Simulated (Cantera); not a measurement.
Standard-state values (1 bar) from the NASA 1993 polynomials, evaluated with Cantera. Values are per mole of reaction as written; species without (g) are pure solids or liquids, kept so even where they would boil at 1 bar.

7 TiO2 + 2 TiCl2 ⇌ TiCl4 + 2 Ti4O7, with ΔH° = 31.0 kJ and ΔS° = 123.4 J/K at 300 K.

Question: How far is the shortcut ΔG° ≈ ΔH°(300 K) − T·ΔS°(300 K) from the full temperature-dependent value at 373, 398, 423, 448, 473, 498, 523, 548 K?

Answer: 
```
T (K)  shortcut (kJ)  full (kJ)  difference (kJ)  difference in log10 K
-----  -------------  ---------  ---------------  ---------------------
373            -15.0      -15.3              0.3                  -0.04
398            -18.1      -18.6              0.5                  -0.07
423            -21.2      -22.0              0.8                  -0.10
448            -24.2      -25.4              1.2                  -0.14
473            -27.3      -28.9              1.6                  -0.18
498            -30.4      -32.5              2.1                  -0.22
523            -33.5      -36.1              2.6                  -0.26
548            -36.6      -39.8              3.2                  -0.30
```
The shortcut ignores the heat-capacity change of the reaction.
